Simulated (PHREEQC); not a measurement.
PHREEQC input (ion-association model, phreeqc.dat):

```
SOLUTION 1
  temp 76
  units mol/kgw
  pH 7 charge
  F 0.266
  N(-3) 0.085
  Si 0.035
  B 0.0065
END
```

Output:

```
Initial solution 1.

-----------------------------Solution composition------------------------------

	Elements           Molality       Moles

	B                 6.500e-03   6.500e-03
	F                 2.660e-01   2.660e-01
	N(-3)             8.500e-02   8.500e-02
	Si                3.500e-02   3.500e-02

----------------------------Description of solution----------------------------

                                       pH  =   3.093      Charge balance
                                       pe  =   4.000
    Specific Conductance (µS/cm,  76°C)  = 13779
                        Density (g/cm³)  =   0.97848
                               Volume (L)  =   1.02983
                        Activity of water  =   0.997
                 Ionic strength (mol/kgw)  =   1.210e-01
                       Mass of water (kg)  =   1.000e+00
                 Total alkalinity (eq/kg)  =  -1.810e-01
                       Temperature (°C)  =  76.00
                  Electrical balance (eq)  =  -2.040e-15
 Percent error, 100*(Cat-|An|)/(Cat+|An|)  =  -0.00
                               Iterations  =  10
                                  Total H  = 1.113754e+02
                                  Total O  = 5.550694e+01

----------------------------Distribution of species----------------------------

                                               Log       Log       Log    mole V
   Species          Molality    Activity  Molality  Activity     Gamma  cm³/mol

   H+              1.006e-03   8.071e-04    -2.997    -3.093    -0.096      0.00
   OH-             3.663e-10   2.657e-10    -9.436    -9.576    -0.140     -3.86
   H2O             5.551e+01   9.973e-01     1.744    -0.001     0.000     18.49
B             6.500e-03
   BF4-            6.036e-03   4.521e-03    -2.219    -2.345    -0.125     (0)
   BF3OH-          3.038e-04   2.275e-04    -3.517    -3.643    -0.125     (0)
   BF2(OH)2-       1.190e-04   8.914e-05    -3.924    -4.050    -0.125     (0)
   H3BO3           4.138e-05   4.255e-05    -4.383    -4.371     0.012     41.62
   BF(OH)3-        2.277e-07   1.706e-07    -6.643    -6.768    -0.125     (0)
   H2BO3-          8.966e-11   6.716e-11   -10.047   -10.173    -0.125     (0)
F             2.660e-01
   SiF6-2          3.499e-02   1.116e-02    -1.456    -1.952    -0.496     44.12
   HF              2.044e-02   2.102e-02    -1.690    -1.677     0.012     13.84
   F-              8.799e-03   6.381e-03    -2.056    -2.195    -0.140     -1.98
   BF4-            6.036e-03   4.521e-03    -2.219    -2.345    -0.125     (0)
   HF2-            7.752e-04   5.807e-04    -3.111    -3.236    -0.125     22.85
   BF3OH-          3.038e-04   2.275e-04    -3.517    -3.643    -0.125     (0)
   BF2(OH)2-       1.190e-04   8.914e-05    -3.924    -4.050    -0.125     (0)
   BF(OH)3-        2.277e-07   1.706e-07    -6.643    -6.768    -0.125     (0)
H(0)          5.814e-18
   H2              2.907e-18   2.989e-18   -17.537   -17.524     0.012     28.58
N(-3)         8.500e-02
   NH4+            8.500e-02   5.988e-02    -1.071    -1.223    -0.152     18.33
   NH3             8.726e-07   8.972e-07    -6.059    -6.047     0.012     24.48
O(0)          0.000e+00
   O2              0.000e+00   0.000e+00   -43.291   -43.279     0.012     33.02
Si            3.500e-02
   SiF6-2          3.499e-02   1.116e-02    -1.456    -1.952    -0.496     44.12
   H4SiO4          1.363e-05   1.402e-05    -4.865    -4.853     0.012     49.50
   H3SiO4-         1.288e-11   9.460e-12   -10.890   -11.024    -0.134     27.99
   H2SiO4-2        2.828e-20   9.325e-21   -19.549   -20.030    -0.482     (0)

------------------------------Saturation indices-------------------------------

  Phase               SI** log IAP   log K(349 K,   1 atm)

  Chalcedony       -1.81     -4.85   -3.05  SiO2
  H2(g)           -14.39    -17.52   -3.13  H2
  H2O(g)           -0.41     -0.00    0.40  H2O
  NH3(g)           -6.96     -6.05    0.92  NH3
  O2(g)           -40.18    -43.28   -3.10  O2
  Quartz           -1.51     -4.85   -3.34  SiO2
  SiO2(a)          -2.50     -4.85   -2.35  SiO2

**For a gas, SI = log10(fugacity). Fugacity = pressure * phi / 1 atm.
  For ideal gases, phi = 1.
```

No solid was allowed to form. Away from 25 °C the constants follow the database's enthalpies or fits; those with neither stay at their 25 °C values. SiF6-2 is the database's only silicon fluoride. Real BF4- forms and hydrolyses slowly; the run takes it at equilibrium. Rows of some solids may be left out of the saturation table. The pe isn't typed and stays at its default of 4, so the indices of metals, sulfur and redox gases mean little. The printed conductance leaves out ions that have no diffusion coefficient in the database. Solids whose constants lack an enthalpy keep their 25 °C log K in the table.
